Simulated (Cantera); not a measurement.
A Cantera script and what it prints.

```python
import numpy as np
import cantera as ct

gas_names = [...]  # 136 gases of nasa_gas.yaml made of C, H, N, O
cond_names = """
    C(gr) C6H6(L) C7H8(L) C8H18(L),n-octa H2O(s) H2O(L)
""".split()


# ... load() reads the species with a 1 bar reference pressure and builds the phases ...
atoms = {
    'CH3OH': {'C': 1, 'H': 4, 'O': 1},
    'NH3': {'N': 1, 'H': 3},
    'H2': {'H': 2},
}
top_T = {'C(gr)': 4500}  # K; cautious upper limits of use, not melting points


# ... equilibrate(T, P, feed) seeds the gas with the atoms and calls Mixture.equilibrate('TP', solver="vcs", rtol=1e-11, max_steps=5000) ...
results = []
feed = {'CH3OH': 1, 'NH3': 0.15, 'H2': 10}  # mol
T = 2675  # K
P = 11000  # Pa
mix = equilibrate(T, P, feed)
results.append((T, P, feed, dict(zip(mix.species_names, mix.species_moles))))
x = sorted(zip(gas.X, gas.species_names), reverse=True)
print(f"T = {T:g} K  P = {P:g} Pa  gas = {mix.phase_moles(0):.4g} mol")
print("   x: " + "  ".join(f"{s} {v:.3e}" for v, s in x if v > 0.001))
print("   condensed (mol): " + ("  ".join(f"{mix.phase(i).name} {mix.phase_moles(i):.4g}"
      for i in range(1, mix.n_phases) if mix.phase_moles(i) > 1e-12) or "none"))
```

It prints:

```
T = 2675 K  P = 11000 Pa  gas = 14.29 mol
   x: H2 7.866e-01  H 1.381e-01  CO 6.997e-02  N2 5.235e-03
   condensed (mol): none
```

Equilibrium computed with Cantera from the NASA thermochemical tables; the gas is ideal and each condensed phase is pure.
